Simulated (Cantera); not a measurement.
## Fluorocarbon and chlorocarbon gases: CCl4 + F2 + H2

Charge: 1 mol CCl4, a varied amount of F2, 0.19 mol H2, equilibrated at 650 K and 135 Torr.

Equilibrium computed with Cantera from the NASA thermochemical tables; the gas is ideal and each condensed phase is pure. Candidate condensed phases: C, C6H6, C7H8, C8H18; 118 gas species. Condensed phases not in the tables: fluorocarbon polymer. Gases not in the tables: C2F6 and larger saturated fluorocarbons, chlorinated aromatics. Equilibrium is a limit: real reactors are often held back by kinetics, nucleation or transport.

From 0.015 mol F2 to 0.93 mol F2 the condensed part is C(graphite). The main C-bearing gas is CCl4 at 0.015 mol F2 and CF4 at 0.93 mol F2. The share of C in condensed phases is highest at 0.015 mol F2 (66.4 %) and lowest at 0.93 mol F2 (21.3 %).

```csv
n(F2) (mol),x Cl2,x HCl,x CCl4,x CF4,x CClF3,x CCl2F2,x CCl3F,n C(graphite)
0.015,0.617,0.203,0.171,0.00115,0.000885,0.00174,0.00504,0.664
0.022,0.615,0.203,0.170,0.00212,0.00139,0.00235,0.00585,0.659
0.031,0.613,0.202,0.169,0.00350,0.00203,0.00301,0.00660,0.654
0.043,0.611,0.202,0.168,0.00549,0.00284,0.00375,0.00734,0.648
0.061,0.607,0.201,0.166,0.00866,0.00398,0.00469,0.00816,0.638
0.085,0.603,0.199,0.164,0.0131,0.00541,0.00572,0.00895,0.626
0.12,0.597,0.198,0.161,0.0197,0.00733,0.00696,0.00978,0.608
0.17,0.590,0.195,0.157,0.0294,0.00982,0.00839,0.0106,0.583
0.24,0.580,0.191,0.151,0.0430,0.0129,0.00996,0.0113,0.548
0.33,0.567,0.187,0.145,0.0602,0.0165,0.0115,0.0120,0.504
0.47,0.549,0.181,0.136,0.0862,0.0212,0.0134,0.0125,0.436
0.66,0.528,0.172,0.125,0.120,0.0266,0.0151,0.0127,0.344
0.93,0.500,0.162,0.112,0.163,0.0327,0.0167,0.0127,0.213
```
x: gas mole fraction; n: condensed amount in mol.
